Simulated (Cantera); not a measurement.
A freely propagating, adiabatic, planar premixed flame of C2H4 : O2 : N2 = 1 : 3.06 : 11.5 (molar parts), unburnt at 673 K and 1000000 Pa; mixture-averaged transport, grid criteria slope 0.08 and curve 0.16, no radiation.

Model: GRI-Mech 3.0 (53 species, 325 reactions), integrated in Cantera. GRI-Mech 3.0 was tuned for natural gas; its chemistry of ethylene as a main component is partial and can be far from experiment. Burning velocities carry a grid error of a few per cent, more on coarse grids.

What does this change do: C2H4 1 to 1.3 parts?


```
quantity                     before      after
------------------------  ---------  ---------
laminar burning velocity   204 cm/s   230 cm/s
thermal thickness         0.0293 mm  0.0261 mm
peak x(CH2O)                0.00209    0.00262
peak x(C2H)                 6.71e-6    2.21e-5
peak x(CO)                   0.0787      0.109
```
